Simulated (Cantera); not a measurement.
**Equilibrium for carbothermic reduction: Cu2O + CH4 + N2 + CO**

A closed system holds: 1 mol Cu2O, 1.3 mol CH4, 1.4 mol N2, 5.9 mol CO, held at 10.0 Torr.

Method: chemical equilibrium by Gibbs-energy minimisation in Cantera with the NASA 1993 tables (ideal gas, pure condensed phases). Candidate condensed phases: C, C6H6, C7H8, C8H18, Cu, CuO, Cu(OH)2, Cu2O, H2O; 139 gas species. Rates play no part.

| T (K) | log p CO | log p H2 | log p Cu | log p N2 | log p H | log p HCN | n C(graphite) | n Cu(l) |
|---|---|---|---|---|---|---|---|---|
| 1650 | -2.08 | -2.50 | -4.09 | -2.77 | -5.29 | -5.19 | 0.294 | 1.93 |
| 1675 | -2.08 | -2.50 | -3.94 | -2.77 | -5.19 | -5.13 | 0.293 | 1.91 |
| 1700 | -2.08 | -2.50 | -3.80 | -2.77 | -5.08 | -5.07 | 0.292 | 1.87 |
| 1725 | -2.08 | -2.51 | -3.66 | -2.78 | -4.98 | -5.02 | 0.291 | 1.82 |
| 1750 | -2.08 | -2.51 | -3.52 | -2.78 | -4.89 | -4.96 | 0.290 | 1.75 |
| 1775 | -2.09 | -2.51 | -3.39 | -2.78 | -4.80 | -4.91 | 0.289 | 1.66 |
| 1800 | -2.09 | -2.52 | -3.27 | -2.79 | -4.71 | -4.86 | 0.287 | 1.54 |
| 1825 | -2.10 | -2.53 | -3.14 | -2.79 | -4.62 | -4.82 | 0.285 | 1.37 |
| 1850 | -2.11 | -2.53 | -3.02 | -2.80 | -4.54 | -4.78 | 0.283 | 1.16 |
| 1875 | -2.12 | -2.55 | -2.91 | -2.81 | -4.46 | -4.74 | 0.281 | 0.871 |
| 1900 | -2.13 | -2.56 | -2.79 | -2.83 | -4.38 | -4.70 | 0.279 | 0.485 |
| 1925 | -2.15 | -2.58 | -2.69 | -2.84 | -4.31 | -4.68 | 0.276 | 0 |
| 1950 | -2.15 | -2.58 | -2.69 | -2.84 | -4.23 | -4.63 | 0.273 | 0 |
| 1975 | -2.15 | -2.58 | -2.69 | -2.84 | -4.15 | -4.59 | 0.270 | 0 |
log p: log10 of the partial pressure in bar; n: condensed amount in mol.

From 1650 K to 1900 K the condensed part is C(graphite) + Cu(l). From 1925 K to 1975 K the condensed part is C(graphite). The main Cu-bearing gas is Cu throughout.
